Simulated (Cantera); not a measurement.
A closed system holds: 1 mol Si, 0.035 mol O2, 14 mol H2.

Equilibrium computed with Cantera from the NASA thermochemical tables; the gas is ideal and each condensed phase is pure. Candidate condensed phases: H2O, Si, SiO2; 18 gas species. Each liquid is taken as pure. Mutual solubility and eutectic melting of coexisting phases are not modelled. The tables hold silica as quartz up to 1696 K and as liquid above; real silica turns to tridymite and cristobalite and melts near 1996 K. Kinetics and transport are ignored.

### Question
What condenses at these points (T in °C, P in Pa): (1902, 0.50); (1752, 2.5); (702, 7900); (1752, 1600); (1752, 40000); (1902, 0.10)?

### Answer
```json
[
 {"T (°C)": "1902", "P in Pa": "0.50", "condensed phases": "gas only", "Si condensed (%)": "0.0"},
 {"T (°C)": "1752", "P in Pa": "2.5", "condensed phases": "gas only", "Si condensed (%)": "0.0"},
 {"T (°C)": "702", "P in Pa": "7900", "condensed phases": "Si + SiO2", "Si condensed (%)": "100.0"},
 {"T (°C)": "1752", "P in Pa": "1600", "condensed phases": "Si", "Si condensed (%)": "87.1"},
 {"T (°C)": "1752", "P in Pa": "40000", "condensed phases": "Si", "Si condensed (%)": "92.5"},
 {"T (°C)": "1902", "P in Pa": "0.10", "condensed phases": "gas only", "Si condensed (%)": "0.0"}
]
```
